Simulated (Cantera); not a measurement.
What does this Cantera script print?

```python
import numpy as np
import cantera as ct

gas_names = [...]  # 113 gases of nasa_gas.yaml made of C, F, H, Si
cond_names = """
    C(gr) C6H6(L) C7H8(L) C8H18(L),n-octa Si(cr) Si(L) SiC(b)
""".split()


# ... load() reads the species with a 1 bar reference pressure and builds the phases ...
atoms = {
    'SiF4': {'Si': 1, 'F': 4},
    'C2H4': {'C': 2, 'H': 4},
    'H2': {'H': 2},
}
top_T = {'C(gr)': 4500, 'SiC(b)': 3050}  # K; cautious upper limits of use, not melting points


# ... equilibrate(T, P, feed) seeds the gas with the atoms and calls Mixture.equilibrate('TP', solver="vcs", rtol=1e-11, max_steps=5000) ...
results = []
P = 1333.22  # Pa
for T in [1948, 1998, 2048, 2098, 2148, 2198, 2248, 2298, 2348]:
    for m in [0.079, 0.097, 0.12, 0.15, 0.18, 0.22, 0.27, 0.33, 0.41, 0.5, 0.61, 0.75, 0.92]:
        feed = {'SiF4': 1, 'C2H4': m, 'H2': 17}  # mol
        mix = equilibrate(T, P, feed)
        results.append((T, P, feed, dict(zip(mix.species_names, mix.species_moles))))

for T, P, feed, n in results:
    print(f"{T:7g} {feed['C2H4']:10.4g}  " + (" + ".join(c for c in cond_names if n.get(c, 0) > 1e-12) or "gas only"))
```

Result:

```
   1948      0.079  C(gr) + SiC(b)
   1948      0.097  C(gr) + SiC(b)
   1948       0.12  C(gr) + SiC(b)
   1948       0.15  C(gr) + SiC(b)
   1948       0.18  C(gr) + SiC(b)
   1948       0.22  C(gr) + SiC(b)
   1948       0.27  C(gr) + SiC(b)
   1948       0.33  C(gr) + SiC(b)
   1948       0.41  C(gr) + SiC(b)
   1948        0.5  C(gr) + SiC(b)
   1948       0.61  C(gr) + SiC(b)
   1948       0.75  C(gr) + SiC(b)
   1948       0.92  C(gr) + SiC(b)
   1998      0.079  C(gr)
   1998      0.097  C(gr)
   1998       0.12  C(gr)
   1998       0.15  C(gr)
   1998       0.18  C(gr)
   1998       0.22  C(gr)
   1998       0.27  C(gr) + SiC(b)
   1998       0.33  C(gr) + SiC(b)
   1998       0.41  C(gr) + SiC(b)
   1998        0.5  C(gr) + SiC(b)
   1998       0.61  C(gr) + SiC(b)
   1998       0.75  C(gr) + SiC(b)
   1998       0.92  C(gr) + SiC(b)
   2048      0.079  C(gr)
   2048      0.097  C(gr)
   2048       0.12  C(gr)
   2048       0.15  C(gr)
   2048       0.18  C(gr)
   2048       0.22  C(gr)
   2048       0.27  C(gr)
   2048       0.33  C(gr)
   2048       0.41  C(gr)
   2048        0.5  C(gr)
   2048       0.61  C(gr)
   2048       0.75  C(gr)
   2048       0.92  C(gr)
   2098      0.079  C(gr)
   2098      0.097  C(gr)
   2098       0.12  C(gr)
   2098       0.15  C(gr)
   2098       0.18  C(gr)
   2098       0.22  C(gr)
   2098       0.27  C(gr)
   2098       0.33  C(gr)
   2098       0.41  C(gr)
   2098        0.5  C(gr)
   2098       0.61  C(gr)
   2098       0.75  C(gr)
   2098       0.92  C(gr)
   2148      0.079  C(gr)
   2148      0.097  C(gr)
   2148       0.12  C(gr)
   2148       0.15  C(gr)
   2148       0.18  C(gr)
   2148       0.22  C(gr)
   2148       0.27  C(gr)
   2148       0.33  C(gr)
   2148       0.41  C(gr)
   2148        0.5  C(gr)
   2148       0.61  C(gr)
   2148       0.75  C(gr)
   2148       0.92  C(gr)
   2198      0.079  C(gr)
   2198      0.097  C(gr)
   2198       0.12  C(gr)
   2198       0.15  C(gr)
   2198       0.18  C(gr)
   2198       0.22  C(gr)
   2198       0.27  C(gr)
   2198       0.33  C(gr)
   2198       0.41  C(gr)
   2198        0.5  C(gr)
   2198       0.61  C(gr)
   2198       0.75  C(gr)
   2198       0.92  C(gr)
   2248      0.079  C(gr)
   2248      0.097  C(gr)
   2248       0.12  C(gr)
   2248       0.15  C(gr)
   2248       0.18  C(gr)
   2248       0.22  C(gr)
   2248       0.27  C(gr)
   2248       0.33  C(gr)
   2248       0.41  C(gr)
   2248        0.5  C(gr)
   2248       0.61  C(gr)
   2248       0.75  C(gr)
   2248       0.92  C(gr)
   2298      0.079  gas only
   2298      0.097  C(gr)
   2298       0.12  C(gr)
   2298       0.15  C(gr)
   2298       0.18  C(gr)
   2298       0.22  C(gr)
   2298       0.27  C(gr)
   2298       0.33  C(gr)
   2298       0.41  C(gr)
   2298        0.5  C(gr)
   2298       0.61  C(gr)
   2298       0.75  C(gr)
   2298       0.92  C(gr)
   2348      0.079  gas only
   2348      0.097  gas only
   2348       0.12  C(gr)
   2348       0.15  C(gr)
   2348       0.18  C(gr)
   2348       0.22  C(gr)
   2348       0.27  C(gr)
   2348       0.33  C(gr)
   2348       0.41  C(gr)
   2348        0.5  C(gr)
   2348       0.61  C(gr)
   2348       0.75  C(gr)
   2348       0.92  C(gr)
```

These are equilibrium values from Cantera (NASA tables, ideal gas, pure condensed phases), not measurements of a reactor. The tables' values for SiF2, SiF3 are old estimates.
